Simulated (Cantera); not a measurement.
# Reactions in the system C-O-Pb-S

Source: NASA polynomial tables (part measured, part estimated), evaluated in Cantera. Values are per mole of reaction as written; species without (g) are pure solids or liquids, kept so even where they would boil at 1 bar.

2 COS(g) + 3 PbS → 2 CS2(g) + 3 Pb + SO2(g)

```
T (K)  ΔH° (kJ)  ΔS° (J/K)  ΔG° (kJ)  log10 K  condensed phases
-----  --------  ---------  --------  -------  ----------------
1023      512.0      186.2     321.5   -16.42     PbS(s), Pb(l)
1123      509.6      183.9     303.0   -14.09     PbS(s), Pb(l)
1223      506.9      181.6     284.8   -12.16     PbS(s), Pb(l)
1323      503.8      179.2     266.7   -10.53     PbS(s), Pb(l)
1423      443.2      135.5     250.4    -9.19     PbS(l), Pb(l)
1523      437.7      131.7     237.0    -8.13     PbS(l), Pb(l)
1623      432.1      128.2     224.1    -7.21     PbS(l), Pb(l)
1723      426.6      124.9     211.4    -6.41     PbS(l), Pb(l)
1823      421.0      121.8     199.1    -5.70     PbS(l), Pb(l)
```

O2(g) + PbS(g) → Pb + SO2(g)

```tsv
T (K)	ΔH° (kJ)	ΔS° (J/K)	ΔG° (kJ)	log10 K
1023	-417.2	-125.5	-288.8	14.75
1123	-416.0	-124.4	-276.3	12.85
1223	-414.9	-123.4	-263.9	11.27
1323	-413.7	-122.6	-251.6	9.93
1423	-412.6	-121.7	-239.4	8.79
1523	-411.5	-121.0	-227.3	7.79
1623	-410.4	-120.3	-215.2	6.93
1723	-409.3	-119.6	-203.2	6.16
1823	-408.2	-119.0	-191.3	5.48
```

S2(g) + 2 Pb + 2 COS(g) → 2 PbO(g) + 2 CS2(g)

| T (K) | ΔH° (kJ) | ΔS° (J/K) | ΔG° (kJ) | log10 K |
|---|---|---|---|---|
| 1023 | 501.4 | 99.6 | 399.5 | -20.40 |
| 1123 | 499.7 | 98.0 | 389.7 | -18.12 |
| 1223 | 498.0 | 96.5 | 379.9 | -16.23 |
| 1323 | 496.2 | 95.2 | 370.3 | -14.62 |
| 1423 | 494.5 | 93.9 | 360.9 | -13.25 |
| 1523 | 492.7 | 92.7 | 351.6 | -12.06 |
| 1623 | 490.9 | 91.5 | 342.4 | -11.02 |
| 1723 | 489.1 | 90.4 | 333.3 | -10.10 |
| 1823 | 487.2 | 89.4 | 324.3 | -9.29 |
